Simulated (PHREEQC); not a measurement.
Part of a PHREEQC output (ion-association model, wateq4f.dat) (species under 1e-09 mol/kgw left out):

```
Initial solution 1.

-----------------------------Solution composition------------------------------

	Elements           Molality       Moles

	Cl                9.300e-02   9.300e-02
	Cu(2)             9.300e-03   9.300e-03
	Fe(3)             3.100e-02   3.100e-02
	N(5)              1.860e-02   1.860e-02
	S(6)              1.700e-04   1.700e-04

----------------------------Description of solution----------------------------

                                       pH  =   1.802      Charge balance
                                       pe  =   4.000
                        Activity of water  =   0.997
                 Ionic strength (mol/kgw)  =   1.522e-01
                       Mass of water (kg)  =   1.000e+00
                 Total alkalinity (eq/kg)  =  -6.234e-02
                       Temperature (°C)  =  94.00
                  Electrical balance (eq)  =  -2.834e-13
 Percent error, 100*(Cat-|An|)/(Cat+|An|)  =  -0.00
                               Iterations  =  15
                                  Total H  = 1.110524e+02
                                  Total O  = 5.558252e+01

----------------------------Distribution of species----------------------------

                                               Log       Log       Log    mole V
   Species          Molality    Activity  Molality  Activity     Gamma  cm³/mol

   H+              2.008e-02   1.577e-02    -1.697    -1.802    -0.105      0.00
   H2O             5.551e+01   9.974e-01     1.744    -0.001     0.000     18.72
Cl            9.300e-02
   Cl-             7.846e-02   5.490e-02    -1.105    -1.260    -0.155     (0)
   FeCl+2          9.346e-03   2.611e-03    -2.029    -2.583    -0.554     (0)
   CuCl+           4.558e-03   3.223e-03    -2.341    -2.492    -0.150     (0)
   CuCl2           1.682e-04   1.742e-04    -3.774    -3.759     0.015     (0)
   FeCl2+          1.492e-04   1.084e-04    -3.826    -3.965    -0.139     (0)
   FeCl3           5.746e-07   5.951e-07    -6.241    -6.225     0.015     (0)
   CuCl3-          1.295e-07   9.158e-08    -6.888    -7.038    -0.150     (0)
Cu(2)         9.300e-03
   Cu+2            4.571e-03   1.403e-03    -2.340    -2.853    -0.513     (0)
   CuCl+           4.558e-03   3.223e-03    -2.341    -2.492    -0.150     (0)
   CuCl2           1.682e-04   1.742e-04    -3.774    -3.759     0.015     (0)
   CuSO4           2.047e-06   2.120e-06    -5.689    -5.674     0.015     (0)
   CuCl3-          1.295e-07   9.158e-08    -6.888    -7.038    -0.150     (0)
   CuOH+           1.255e-09   8.875e-10    -8.901    -9.052    -0.150     (0)
Fe(3)         3.100e-02
   FeOH+2          1.055e-02   2.947e-03    -1.977    -2.531    -0.554     (0)
   FeCl+2          9.346e-03   2.611e-03    -2.029    -2.583    -0.554     (0)
   Fe2(OH)2+4      3.848e-03   2.308e-05    -2.415    -4.637    -2.222     (0)
   Fe+3            2.345e-03   2.665e-04    -2.630    -3.574    -0.944     (0)
   Fe(OH)2+        7.039e-04   5.168e-04    -3.152    -3.287    -0.134     (0)
   FeCl2+          1.492e-04   1.084e-04    -3.826    -3.965    -0.139     (0)
   FeSO4+          6.980e-05   5.075e-05    -4.156    -4.295    -0.138     (0)
   Fe3(OH)4+5      4.198e-05   1.416e-08    -4.377    -7.849    -3.472     (0)
   FeHSO4+2        1.373e-05   3.821e-06    -4.862    -5.418    -0.556     (0)
   FeCl3           5.746e-07   5.951e-07    -6.241    -6.225     0.015     (0)
   Fe(OH)3         4.675e-08   4.842e-08    -7.330    -7.315     0.015     (0)
   Fe(SO4)2-       9.558e-09   6.942e-09    -8.020    -8.159    -0.139     (0)
N(5)          1.860e-02
   NO3-            1.860e-02   1.273e-02    -1.730    -1.895    -0.165     (0)
S(6)          1.700e-04
   FeSO4+          6.980e-05   5.075e-05    -4.156    -4.295    -0.138     (0)
   HSO4-           6.617e-05   4.747e-05    -4.179    -4.324    -0.144     (0)
   SO4-2           1.824e-05   5.024e-06    -4.739    -5.299    -0.560     (0)
   FeHSO4+2        1.373e-05   3.821e-06    -4.862    -5.418    -0.556     (0)
   CuSO4           2.047e-06   2.120e-06    -5.689    -5.674     0.015     (0)
   Fe(SO4)2-       9.558e-09   6.942e-09    -8.020    -8.159    -0.139     (0)

------------------------------Saturation indices-------------------------------

  Phase               SI** log IAP   log K(367 K,   1 atm)

  Antlerite       -14.94     -6.65    8.29  Cu3(OH)4SO4
  Atacamite        -6.33     -1.56    4.77  Cu2(OH)3Cl
  Brochantite     -21.24     -5.90   15.34  Cu4(OH)6SO4
  Chalcanthite     -5.72     -8.16   -2.44  CuSO4:5H2O
  Cu(OH)2          -5.79      0.75    6.54  Cu(OH)2
  Cu2(OH)3NO3      -9.05     -2.20    6.85  Cu2(OH)3NO3
  CuOCuSO4        -14.03     -7.40    6.63  CuO:CuSO4
  CuSO4            -8.66     -8.15    0.51  CuSO4
  Fe(OH)2.7Cl.3     3.95      0.91   -3.04  Fe(OH)2.7Cl0.3
  Fe(OH)3(a)       -3.06      1.83    4.89  Fe(OH)3
  Goethite          4.82      1.83   -2.99  FeOOH
  H2(g)           -11.60    -15.00   -3.39  H2
  H2O(g)           -0.06     -0.00    0.06  H2O
  Hematite         11.92      3.66   -8.26  Fe2O3
  JarositeH         0.67    -12.32  -12.99  (H3O)Fe3(SO4)2(OH)6
  Langite         -17.24     -5.91   11.33  Cu4(OH)6SO4:H2O
  Maghemite        -2.73      3.66    6.39  Fe2O3
  Melanothallite   -7.41     -5.37    2.03  CuCl2
  O2(g)           -41.19    -44.31   -3.11  O2
  Tenorite         -4.77      0.75    5.52  CuO

**For a gas, SI = log10(fugacity). Fugacity = pressure * phi / 1 atm.
  For ideal gases, phi = 1.
```

**Question.** What share of the S does its main species hold, and what mean charge does dissolved S carry?

**Answer.** FeSO4+ holds 41 % of the S; over all its species the charge per S is -0.03.

Precipitation was switched off in this run. The solution is supersaturated, for example in Hematite (slow to form), Goethite (slow to form), so a real one may precipitate; this is no full list. At this temperature some constants are extrapolated from 25 °C, and those without enthalpy data are left unchanged. Rows of some solids may be left out of the saturation table. The pe isn't typed and stays at its default of 4, so the indices of metals, sulfur and redox gases mean little. Solids whose constants lack an enthalpy keep their 25 °C log K in the table.
